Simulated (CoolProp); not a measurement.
A single-stage vapour-compression cycle with the fluid: evaporating at 260.15 K (dew point), condensing at 328.15 K (bubble point), superheat 8 K, subcooling 5 K, compressor efficiency 0.75, no pressure losses. The same conditions are run with several fluids, on thermodynamics alone (safety and materials aside).

Computed with CoolProp (reference Helmholtz-energy equation of state of each fluid (R236FA: Pan 2012; sulfur dioxide: Gao 2016; R410A: Lemmon 2003; R11: Jacobsen 1992; R407C: Lemmon 2003; 1-butene: Lemmon 2005)). Blends and air are pseudo-pure fits.

| fluid | cooling COP | pressure ratio | discharge temperature (K) | refrigerating effect (kJ/kg) | volumetric capacity (kJ/m³) |
|---|---|---|---|---|---|
| R236FA | 2.00 | 10.9 | 335.9 | 93.7 | 403 |
| sulfur dioxide | 2.23 | 10.9 | 482.6 | 310 | 805 |
| R410A | 1.85 | 6.67 | ___ | 140 | 2640 |
| R11 | 2.37 | 12.2 | 375.0 | 143 | ___ |
| R407C | 1.77 | 8.71 | 376.6 | 133 | ___ |
| 1-butene | ___ | 8.71 | 354.2 | 266 | 535 |

### Question
Some entries are withheld; supply them.

### Answer

- R410A, discharge temperature (K): 381.1
- R11, volumetric capacity (kJ/m³): 199
- R407C, volumetric capacity (kJ/m³): 1580
- 1-butene, cooling COP: 2.22
